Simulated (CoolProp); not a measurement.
Vapour-liquid equilibrium of R134a (1) + CF3OCH3 (HFE-143m) (2) at 246.2 K; x and y are mole fractions of (1).

Values from CoolProp's multi-fluid Helmholtz-energy mixture model, Tillner-Roth 1994 and Akasaka 2012; pair parameters Bell 2016.

| x | bubble pressure, mixture model (kPa) | bubble pressure, Raoult's law (kPa) | y, mixture model | y, Raoult's law |
|---|---|---|---|---|
| 0.05 | 88.14 | 87.73 | 0.059 | 0.055 |
| 0.2 | 90.57 | 89.25 | (withheld) | 0.218 |
| 0.35 | 92.55 | 90.76 | 0.379 | 0.375 |
| 0.5 | 94.15 | 92.28 | 0.525 | 0.527 |
| 0.65 | (withheld) | 93.79 | (withheld) | 0.675 |
| 0.8 | 96.42 | 95.31 | 0.809 | 0.817 |
| 0.95 | 97.14 | 96.82 | 0.952 | 0.955 |

### Question
Complete the blanks.

### Answer

- 0.2, y, mixture model: 0.225
- 0.65, bubble pressure, mixture model (kPa): 95.43
- 0.65, y, mixture model: 0.668

The largest gap from Raoult's law is +2.0 % in bubble pressure, at x = 0.5. No azeotrope shows between x = 0.05 and 0.95.

The pair parameters rest on a limited set of measurements; away from them the model extrapolates.
